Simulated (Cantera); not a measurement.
Cantera run, input and output.

```python
import numpy as np
import cantera as ct

gas = ct.Solution("gri30.yaml")
gas.TPX = 550, 100000, {'C2H6': 1, 'O2': 3.18, 'N2': 12}
flame = ct.FreeFlame(gas, width=0.04)
flame.set_refine_criteria(ratio=3, slope=0.08, curve=0.16)
flame.transport_model = "mixture-averaged"
flame.solve(loglevel=0, auto=True)
flame.transport_model = "multicomponent"
flame.soret_enabled = False
flame.solve(loglevel=0, refine_grid=True)
z, T = flame.grid, flame.T
thick = (T[-1] - T[0]) / np.gradient(T, z).max()
show = ['C2H6', 'O2', 'CO', 'C2H', 'H2', 'H2O2']
print(f"laminar burning velocity  {flame.velocity[0] * 100:.3f} cm/s")
print(f"burnt temperature         {T[-1]:.1f} K")
print(f"thermal thickness         {thick * 1e3:.4f} mm")
print(f"grid points               {len(z)}")
z0 = z[flame.heat_release_rate.argmax()]
print(f"{'z/mm':>9s}{'T/K':>9s}{'u/(m/s)':>9s}" + "".join(f"{s:>11s}" for s in show))
rows = []
for k in (-3, -2, -1.5, -1, -0.5, -0.25, 0, 0.25, 0.5, 1, 2, 4, 8):
    zz = z0 + k * thick
    rows.append([k * thick, np.interp(zz, z, T), np.interp(zz, z, flame.velocity),
                 *(np.interp(zz, z, flame.X[gas.species_index(s)]) for s in show)])
    print(f"{rows[-1][0] * 1e3:9.3f}{rows[-1][1]:9.1f}{rows[-1][2]:9.3f}" + "".join(f"{x:11.3e}" for x in rows[-1][3:]))
```

Output:

```
laminar burning velocity  119.942 cm/s
burnt temperature         2386.9 K
thermal thickness         0.3017 mm
grid points               145
     z/mm      T/K  u/(m/s)       C2H6         O2         CO        C2H         H2       H2O2
   -0.905    550.1    1.201  6.174e-02  1.963e-01  3.224e-06 -1.945e-19  1.129e-03  3.380e-08
   -0.603    552.1    1.208  6.158e-02  1.956e-01  6.229e-05  4.383e-18  3.584e-03  6.515e-07
   -0.453    558.6    1.226  6.134e-02  1.945e-01  2.636e-04 -2.192e-17  6.445e-03  2.706e-06
   -0.302    607.7    1.345  6.007e-02  1.891e-01  1.914e-03  4.334e-16  1.234e-02  1.706e-05
   -0.151    977.8    2.223  4.496e-02  1.544e-01  1.743e-02  8.343e-11  2.266e-02  6.441e-05
   -0.075   1398.8    3.262  2.031e-02  1.116e-01  4.052e-02  4.591e-08  2.813e-02  3.567e-05
    0.000   1802.3    4.291  1.499e-03  6.224e-02  6.696e-02  2.706e-06  2.890e-02  2.088e-06
    0.075   1979.1    4.727  6.426e-06  3.241e-02  7.148e-02  2.821e-06  2.331e-02  3.448e-07
    0.151   2025.6    4.822  5.216e-09  2.090e-02  6.322e-02  2.387e-07  1.977e-02  2.206e-07
    0.302   2067.1    4.891  2.249e-14  1.485e-02  5.237e-02  4.727e-10  1.900e-02  1.919e-07
    0.603   2119.1    4.989  7.906e-18  1.221e-02  4.665e-02  6.618e-14  1.886e-02  1.571e-07
    1.207   2183.5    5.119  1.140e-17  1.006e-02  4.430e-02  6.620e-18  1.758e-02  1.233e-07
    2.414   2254.9    5.262 -4.075e-18  7.603e-03  4.177e-02 -2.833e-18  1.575e-02  9.355e-08
```

Model: GRI-Mech 3.0 (53 species, 325 reactions), integrated in Cantera. Burning velocities carry a grid error of a few per cent, more on coarse grids.
